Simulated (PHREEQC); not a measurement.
PHREEQC input (ion-association model, phreeqc.dat):

```
SOLUTION 1
  temp 20
  units mmol/kgw
  pH 7 charge
  F 37.15
  Na 0.15
END
```

Output (species under 1e-08 mol/kgw left out):

```
Initial solution 1.

-----------------------------Solution composition------------------------------

	Elements           Molality       Moles

	F                 3.715e-02   3.715e-02
	Na                1.500e-04   1.500e-04

----------------------------Description of solution----------------------------

                                       pH  =   2.303      Charge balance
                                       pe  =   4.000
    Specific Conductance (µS/cm,  20°C)  = 1808
                        Density (g/cm³)  =   0.99856
                               Volume (L)  =   1.00219
                        Activity of water  =   0.999
                 Ionic strength (mol/kgw)  =   5.497e-03
                       Mass of water (kg)  =   1.000e+00
                 Total alkalinity (eq/kg)  =  -3.700e-02
                       Temperature (°C)  =  20.00
                  Electrical balance (eq)  =  -4.906e-15
 Percent error, 100*(Cat-|An|)/(Cat+|An|)  =  -0.00
                               Iterations  =   8
                                  Total H  = 1.110494e+02
                                  Total O  = 5.550622e+01

----------------------------Distribution of species----------------------------

                                               Log       Log       Log    mole V
   Species          Molality    Activity  Molality  Activity     Gamma  cm³/mol

   H+              5.347e-03   4.981e-03    -2.272    -2.303    -0.031      0.00
   H2O             5.551e+01   9.993e-01     1.744    -0.000     0.000     18.05
F             3.715e-02
   HF              3.109e-02   3.113e-02    -1.507    -1.507     0.001     12.26
   F-              4.932e-03   4.555e-03    -2.307    -2.342    -0.035     -1.35
   HF2-            5.643e-04   5.217e-04    -3.248    -3.283    -0.034     21.85
   NaF             3.625e-07   3.630e-07    -6.441    -6.440     0.001      7.06
Na            1.500e-04
   Na+             1.496e-04   1.385e-04    -3.825    -3.859    -0.034     -1.70
   NaF             3.625e-07   3.630e-07    -6.441    -6.440     0.001      7.06

------------------------------Saturation indices-------------------------------

  Phase               SI** log IAP   log K(293 K,   1 atm)

  H2(g)           -12.65    -15.73   -3.09  H2
  H2O(g)           -1.63     -0.00    1.63  H2O
  O2(g)           -59.70    -62.56   -2.85  O2

**For a gas, SI = log10(fugacity). Fugacity = pressure * phi / 1 atm.
  For ideal gases, phi = 1.
```

Precipitation was switched off in this run. Rows of some solids may be left out of the saturation table. The pe isn't typed and stays at its default of 4, so the indices of metals, sulfur and redox gases mean little. The printed conductance leaves out ions that have no diffusion coefficient in the database.
